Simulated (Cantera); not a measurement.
**Reactions in the system B-Cl-O**

Cantera with NASA thermochemical tables; ideal gases at 1 bar, condensed phases pure. Values are per mole of reaction as written; species without (g) are pure solids or liquids, kept so even where they would boil at 1 bar. The tables' values for BOCl are old estimates.

O3(g) + 2 B + BCl3(g) → 3 BOCl(g)

```json
[
 {"T (K)": "1948", "ΔH° (kJ)": "-707.7", "ΔS° (J/K)": "156.3", "ΔG° (kJ)": "-1012.2", "log10 K": "27.14", "condensed phases": "B(s)"},
 {"T (K)": "2048", "ΔH° (kJ)": "-710.4", "ΔS° (J/K)": "155.0", "ΔG° (kJ)": "-1027.7", "log10 K": "26.21", "condensed phases": "B(s)"},
 {"T (K)": "2148", "ΔH° (kJ)": "-713.3", "ΔS° (J/K)": "153.6", "ΔG° (kJ)": "-1043.2", "log10 K": "25.37", "condensed phases": "B(s)"},
 {"T (K)": "2248", "ΔH° (kJ)": "-716.5", "ΔS° (J/K)": "152.1", "ΔG° (kJ)": "-1058.5", "log10 K": "24.59", "condensed phases": "B(s)"},
 {"T (K)": "2348", "ΔH° (kJ)": "-720.1", "ΔS° (J/K)": "150.6", "ΔG° (kJ)": "-1073.6", "log10 K": "23.88", "condensed phases": "B(s)"},
 {"T (K)": "2448", "ΔH° (kJ)": "-824.4", "ΔS° (J/K)": "106.2", "ΔG° (kJ)": "-1084.4", "log10 K": "23.14", "condensed phases": "B(l)"},
 {"T (K)": "2548", "ΔH° (kJ)": "-828.6", "ΔS° (J/K)": "104.5", "ΔG° (kJ)": "-1094.9", "log10 K": "22.45", "condensed phases": "B(l)"},
 {"T (K)": "2648", "ΔH° (kJ)": "-833.0", "ΔS° (J/K)": "102.8", "ΔG° (kJ)": "-1105.3", "log10 K": "21.80", "condensed phases": "B(l)"}
]
```
